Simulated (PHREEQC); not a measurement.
NH3 is added in steps, without added water, to 1 kg of water holding 23 mmol/kgw H3PO4, 0.88 mmol/kgw HF and 0.23 mmol/kgw H4SiO4, at 25 °C. Oxygen is held at 0.21 atm. The system is closed to CO2. Solids allowed: Chalcedony. Others were left out.

Base run: PHREEQC, ion-association model, wateq4f.dat. Each further column changes one thing. The table gives pH.

| NH3 added (mol) | base | 0.014 mol/kgw Cs2SO4 added | HF from 0.00088 to 0.000792 mol/kgw | H4SiO4 from 0.00023 to 0.00115 mol/kgw | no solid may form |
|---|---|---|---|---|---|
| 0 | 2.03 | (withheld) | 2.03 | 2.03 | 2.03 |
| 0.0075 | 2.26 | (withheld) | 2.26 | 2.26 | 2.26 |
| 0.01875 | 2.90 | 2.96 | 2.91 | 2.90 | 2.90 |
| 0.02625 | 6.06 | 5.99 | 6.08 | 6.06 | 6.06 |
| 0.03375 | 6.84 | (withheld) | 6.84 | 6.84 | 6.84 |
| 0.04125 | 7.38 | 7.34 | 7.39 | 7.38 | 7.38 |
| 0.0525 | 8.47 | (withheld) | 8.48 | 8.47 | 8.47 |
| 0.06 | 8.80 | 8.83 | 8.80 | 8.80 | 8.80 |

Question: Some entries are withheld; supply them.

Answer: 
- 0, 0.014 mol/kgw Cs2SO4 added: 2.14
- 0.0075, 0.014 mol/kgw Cs2SO4 added: 2.36
- 0.03375, 0.014 mol/kgw Cs2SO4 added: 6.78
- 0.0525, 0.014 mol/kgw Cs2SO4 added: 8.50

H3PO4, which wateq4f.dat lacks, is added to it with the constant of phreeqc.dat. SiF6-2 is the database's only silicon fluoride.
